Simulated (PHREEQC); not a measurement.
Part of a PHREEQC output (ion-association model, wateq4f.dat) (species under 1e-09 mol/kgw left out):

```
Initial solution 1.

-----------------------------Solution composition------------------------------

	Elements           Molality       Moles

	Br                9.600e-02   9.600e-02
	Cl                9.500e-03   9.500e-03
	K                 9.500e-03   9.500e-03
	S(6)              4.000e-02   4.000e-02
	Zn                4.000e-02   4.000e-02

----------------------------Description of solution----------------------------

                                       pH  =   1.232      Charge balance
                                       pe  =   4.000
                        Activity of water  =   0.996
                 Ionic strength (mol/kgw)  =   1.896e-01
                       Mass of water (kg)  =   1.000e+00
                 Total alkalinity (eq/kg)  =  -9.600e-02
                       Temperature (°C)  =  27.00
                  Electrical balance (eq)  =   4.028e-10
 Percent error, 100*(Cat-|An|)/(Cat+|An|)  =   0.00
                               Iterations  =  10
                                  Total H  = 1.111084e+02
                                  Total O  = 5.566622e+01

----------------------------Distribution of species----------------------------

                                               Log       Log       Log    mole V
   Species          Molality    Activity  Molality  Activity     Gamma  cm³/mol

   H+              7.334e-02   5.861e-02    -1.135    -1.232    -0.097      0.00
   H2O             5.551e+01   9.956e-01     1.744    -0.002     0.000     18.08
Br            9.600e-02
   Br-             9.572e-02   7.159e-02    -1.019    -1.145    -0.126     (0)
   ZnBr+           2.685e-04   2.008e-04    -3.571    -3.697    -0.126     (0)
   ZnBr2           5.479e-06   5.723e-06    -5.261    -5.242     0.019     (0)
Cl            9.500e-03
   Cl-             9.211e-03   6.587e-03    -2.036    -2.181    -0.146     (0)
   ZnCl+           2.860e-04   2.064e-04    -3.544    -3.685    -0.142     (0)
   ZnCl2           1.374e-06   1.435e-06    -5.862    -5.843     0.019     (0)
   ZnCl3-          1.487e-08   1.073e-08    -7.828    -7.969    -0.142     (0)
K             9.500e-03
   K+              9.320e-03   6.665e-03    -2.031    -2.176    -0.146     (0)
   KSO4-           1.804e-04   1.351e-04    -3.744    -3.869    -0.126     (0)
S(6)          4.000e-02
   HSO4-           2.266e-02   1.659e-02    -1.645    -1.780    -0.136     (0)
   SO4-2           9.377e-03   2.786e-03    -2.028    -2.555    -0.527     (0)
   ZnSO4           6.770e-03   7.072e-03    -2.169    -2.150     0.019     (0)
   Zn(SO4)2-2      5.040e-04   1.577e-04    -3.298    -3.802    -0.505     (0)
   KSO4-           1.804e-04   1.351e-04    -3.744    -3.869    -0.126     (0)
Zn            4.000e-02
   Zn+2            3.216e-02   1.066e-02    -1.493    -1.972    -0.479     (0)
   ZnSO4           6.770e-03   7.072e-03    -2.169    -2.150     0.019     (0)
   Zn(SO4)2-2      5.040e-04   1.577e-04    -3.298    -3.802    -0.505     (0)
   ZnCl+           2.860e-04   2.064e-04    -3.544    -3.685    -0.142     (0)
   ZnBr+           2.685e-04   2.008e-04    -3.571    -3.697    -0.126     (0)
   ZnBr2           5.479e-06   5.723e-06    -5.261    -5.242     0.019     (0)
   ZnCl2           1.374e-06   1.435e-06    -5.862    -5.843     0.019     (0)
   ZnCl3-          1.487e-08   1.073e-08    -7.828    -7.969    -0.142     (0)

------------------------------Saturation indices-------------------------------

  Phase               SI** log IAP   log K(300 K,   1 atm)

  Bianchite        -2.77     -4.54   -1.77  ZnSO4:6H2O
  Goslarite        -2.60     -4.54   -1.94  ZnSO4:7H2O
  H2(g)           -10.46    -13.62   -3.16  H2
  H2O(g)           -1.46     -0.00    1.46  H2O
  O2(g)           -61.59    -64.50   -2.91  O2
  Zincite(c)      -10.54      0.49   11.03  ZnO
  Zincosite        -7.44     -4.53    2.92  ZnSO4
  Zn(OH)2-a       -11.96      0.49   12.45  Zn(OH)2
  Zn(OH)2-b       -11.26      0.49   11.75  Zn(OH)2
  Zn(OH)2-c       -11.71      0.49   12.20  Zn(OH)2
  Zn(OH)2-e       -11.01      0.49   11.50  Zn(OH)2
  Zn(OH)2-g       -11.22      0.49   11.71  Zn(OH)2
  Zn2(OH)2SO4     -11.54     -4.04    7.50  Zn2(OH)2SO4
  Zn2(OH)3Cl      -17.64     -2.44   15.20  Zn2(OH)3Cl
  Zn3O(SO4)2      -27.28     -8.56   18.72  ZnO:2ZnSO4
  Zn4(OH)6SO4     -31.46     -3.06   28.40  Zn4(OH)6SO4
  Zn5(OH)8Cl2     -42.88     -4.38   38.50  Zn5(OH)8Cl2
  ZnBr2:2H2O       -9.44     -4.27    5.17  ZnBr2:2H2O
  ZnCl2           -13.28     -6.33    6.94  ZnCl2
  ZnMetal         -35.55     -9.97   25.58  Zn
  ZnO(a)          -10.82      0.49   11.31  ZnO
  ZnSO4:H2O        -3.91     -4.53   -0.62  ZnSO4:H2O

**For a gas, SI = log10(fugacity). Fugacity = pressure * phi / 1 atm.
  For ideal gases, phi = 1.
```

What share of the K does its main species hold, and what mean charge does dissolved K carry?

K+ holds 98 % of the K; over all its species the charge per K is 0.96.

No solid was allowed to form. Complexes and solids missing from the database can't appear. Rows of some solids may be left out of the saturation table. The pe isn't typed and stays at its default of 4, so the indices of metals, sulfur and redox gases mean little.
